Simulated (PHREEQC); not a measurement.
Dissolve 0.13 mol/kgw SrCl2, 0.002 mol/kgw Na2SO4 and 0.00031 mol/kgw H4SiO4 at 25 °C. Closed to the air; pH follows from the charge balance.

The numbers come from PHREEQC with the ion-association model, phreeqc.dat.

Q: The ionic strength comes out as 0.391 mol/kgw. What activity coefficients do Na+, SO4-2, Cl-, NaSO4-, Sr+2 get?

A: Na+ 0.72, SO4-2 0.23, Cl- 0.67, NaSO4- 0.71, Sr+2 0.27.

No solid was allowed to form. Examples of supersaturated solids here: Celestite, Quartz (slow to form). Others may be too. Species that the database lacks are ignored.
